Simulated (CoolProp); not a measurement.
The fluid at 298.15 K and 1.39 MPa (liquid) is heated at constant pressure to 399 K. The same conditions are run with several fluids, on thermodynamics alone (safety and materials aside).

Values from CoolProp's reference Helmholtz-energy equation of state of each fluid (m-xylene: Zhou 2012; propyne: Polt 1992; n-heptane: Span 2003; R245ca: Zhou 2016; isopentane: Lemmon 2006). The equations of Platzer and Polt are older, rougher fits.

```tsv
fluid	heat (kJ/kg)	final phase	final density (kg/m³)
m-xylene	190	liquid	770
propyne	…	gas	…
n-heptane	247	liquid	…
R245ca	…	gas	…
isopentane	260	liquid	…
```

Q: What belongs in the gaps?

A: 
- propyne, heat (kJ/kg): 632
- propyne, final density (kg/m³): 18.5
- n-heptane, final density (kg/m³): 590
- R245ca, heat (kJ/kg): 286
- R245ca, final density (kg/m³): 72.6
- isopentane, final density (kg/m³): 490
